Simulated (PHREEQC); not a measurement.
PHREEQC input (ion-association model, wateq4f.dat):

```
SOLUTION 1
  temp 50
  units mmol/kgw
  pH 7 charge
  N(5) 10
  Si 0.0025
  B 0.69
END
```

Output (species under 1e-08 mol/kgw left out):

```
Initial solution 1.

-----------------------------Solution composition------------------------------

	Elements           Molality       Moles

	B                 6.900e-04   6.900e-04
	N(5)              1.000e-02   1.000e-02
	Si                2.500e-06   2.500e-06

----------------------------Description of solution----------------------------

                                       pH  =   2.041      Charge balance
                                       pe  =   4.000
                        Activity of water  =   1.000
                 Ionic strength (mol/kgw)  =   1.000e-02
                       Mass of water (kg)  =   1.000e+00
                 Total alkalinity (eq/kg)  =  -1.000e-02
                       Temperature (°C)  =  50.00
                  Electrical balance (eq)  =  -9.452e-19
 Percent error, 100*(Cat-|An|)/(Cat+|An|)  =  -0.00
                               Iterations  =  10
                                  Total H  = 1.110245e+02
                                  Total O  = 5.553830e+01

----------------------------Distribution of species----------------------------

                                               Log       Log       Log    mole V
   Species          Molality    Activity  Molality  Activity     Gamma  cm³/mol

   H+              1.000e-02   9.096e-03    -2.000    -2.041    -0.041      0.00
   H2O             5.551e+01   9.996e-01     1.744    -0.000     0.000     18.23
B             6.900e-04
   H3BO3           6.900e-04   6.916e-04    -3.161    -3.160     0.001     (0)
N(5)          1.000e-02
   NO3-            1.000e-02   8.941e-03    -2.000    -2.049    -0.049     (0)
Si            2.500e-06
   H4SiO4          2.500e-06   2.506e-06    -5.602    -5.601     0.001     (0)

------------------------------Saturation indices-------------------------------

  Phase               SI** log IAP   log K(323 K,   1 atm)

  Chalcedony       -2.32     -5.60   -3.28  SiO2
  Cristobalite     -2.33     -5.60   -3.28  SiO2
  H2(g)           -12.08    -15.33   -3.25  H2
  H2O(g)           -0.91     -0.00    0.91  H2O
  O2(g)           -51.24    -54.27   -3.03  O2
  Quartz           -1.96     -5.60   -3.64  SiO2
  Silicagel        -2.83     -5.60   -2.77  SiO2
  SiO2(a)          -3.08     -5.60   -2.52  SiO2

**For a gas, SI = log10(fugacity). Fugacity = pressure * phi / 1 atm.
  For ideal gases, phi = 1.
```

Precipitation was switched off in this run. Complexes and solids missing from the database can't appear. At this temperature some constants are extrapolated from 25 °C, and those without enthalpy data are left unchanged. Rows of some solids may be left out of the saturation table. The pe isn't typed and stays at its default of 4, so the indices of metals, sulfur and redox gases mean little. Solids whose constants lack an enthalpy keep their 25 °C log K in the table.
